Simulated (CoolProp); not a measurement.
The fluid at 298.15 K and 2.01 MPa flows at 0.94 m/s in a round tube of 50 mm bore and 45 µm roughness, fully developed (64/Re and Nu = 3.66 if laminar; Colebrook and Gnielinski if turbulent). The same conditions are run with several fluids, on thermodynamics alone (safety and materials aside).

Values from CoolProp's reference Helmholtz-energy equation of state of each fluid (c-C4F8 (RC318): Platzer 1990; R134a: Tillner-Roth 1994; C3F8 (R218): Lemmon 2006; n-dodecane: Lemmon 2004; n-butane: Bücker 2006). The equations of Platzer and Polt are older, rougher fits.

```
fluid           Reynolds number  Darcy friction factor  pressure drop (Pa/m)  heat-transfer coefficient (W/(m² K))  mass flow (kg/h)
--------------  ---------------  ---------------------  --------------------  ------------------------------------  ----------------
c-C4F8 (RC318)           187000                 0.0207                   277                                  1580             10000
R134a                    286000                 0.0202                   217                                  2240              8070
C3F8 (R218)              358000                 0.0200                   238                                  1760              8920
n-dodecane                25200                 0.0265                   175                                   808              4960
n-butane                 167000                 0.0209                   106                                  1790              3830
```

Transport values come from each fluid's own correlations; those of c-C4F8 (RC318), R134a, C3F8 (R218) are estimates that may be off by 10 % or more.
